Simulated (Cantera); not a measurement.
Standard-state values (1 bar) from the NASA 1993 polynomials, evaluated with Cantera. Values are per mole of reaction as written; species without (g) are pure solids or liquids, kept so even where they would boil at 1 bar.

### Question
Between 300 and 1500 K, where is each reaction favourable under standard conditions?
- 2 N₂O(g) + H₂(g) + 4 Cr₂N → 8 CrN + 2 OH(g)
- Cr₂O₃ + 4 H(g) + NO(g) → Cr₂N + 4 OH(g)

### Answer
- 2 N₂O(g) + H₂(g) + 4 Cr₂N → 8 CrN + 2 OH(g): ΔG° is -471 kJ at 300 K and -307 kJ at 1500 K; it stays negative (K > 1). ΔH° is -525 kJ and ΔS° -146 J/K at 1500 K.
- Cr₂O₃ + 4 H(g) + NO(g) → Cr₂N + 4 OH(g): ΔG° is 189 kJ at 300 K and 172 kJ at 1500 K; it stays positive (K < 1). ΔH° is 167 kJ and ΔS° -4 J/K at 1500 K.
